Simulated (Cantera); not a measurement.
**Dilute partial oxidation**

A perfectly stirred reactor is fed with 0.716 % C2H4, 3.82 % O2, 95.5 % N2, equivalence ratio 0.56, at 10.0 bar; it is held at 1375 K, and followed from long to short residence time.

Cantera simulation using GRI-Mech 3.0 (53 species, 325 reactions); the numbers are that mechanism's predictions, not measurements. GRI-Mech 3.0 was tuned for natural gas; its chemistry of ethylene as a main component is partial and can be far from experiment. The temperature is held fixed by assumption; the heat of reaction is taken as removed at once.

| τ (s) | x C2H4 | x O2 | x N2O | x CO | x HO2 | x C2H6 | x CH3 |
|---|---|---|---|---|---|---|---|
| 6.1 | 5.85e-7 | 0.0167 | 3.83e-7 | 1.09e-5 | 1.34e-7 | <1e-12 | 3.21e-9 |
| 2.7 | 1.05e-6 | 0.0167 | 5.92e-7 | 2.01e-5 | 2.43e-7 | 3.12e-12 | 7.36e-9 |
| 1.2 | 1.88e-6 | 0.0167 | 9.07e-7 | 3.70e-5 | 4.41e-7 | 1.32e-11 | 1.68e-8 |
| 0.54 | 3.30e-6 | 0.0168 | 1.35e-6 | 6.80e-5 | 7.92e-7 | 5.40e-11 | 3.76e-8 |
| 0.24 | 5.79e-6 | 0.0168 | 1.94e-6 | 0.000127 | 1.43e-6 | 2.21e-10 | 8.41e-8 |
| 0.11 | 9.76e-6 | 0.0169 | 2.52e-6 | 0.000231 | 2.49e-6 | 8.09e-10 | 1.78e-7 |
| 0.048 | 1.66e-5 | 0.0170 | 2.95e-6 | 0.000433 | 4.37e-6 | 2.89e-9 | 3.74e-7 |
| 0.022 | 2.67e-5 | 0.0172 | 2.98e-6 | 0.000764 | 7.11e-6 | 8.36e-9 | 7.13e-7 |
| 0.0097 | 4.31e-5 | 0.0176 | 2.65e-6 | 0.00133 | 1.12e-5 | 2.25e-8 | 1.32e-6 |
| 0.0043 | 6.92e-5 | 0.0181 | 2.11e-6 | 0.00220 | 1.68e-5 | 5.54e-8 | 2.36e-6 |
| 0.0019 | 0.000113 | 0.0189 | 1.53e-6 | 0.00341 | 2.41e-5 | 1.35e-7 | 4.16e-6 |
x: mole fraction; the columns are a selection and need not sum to one.
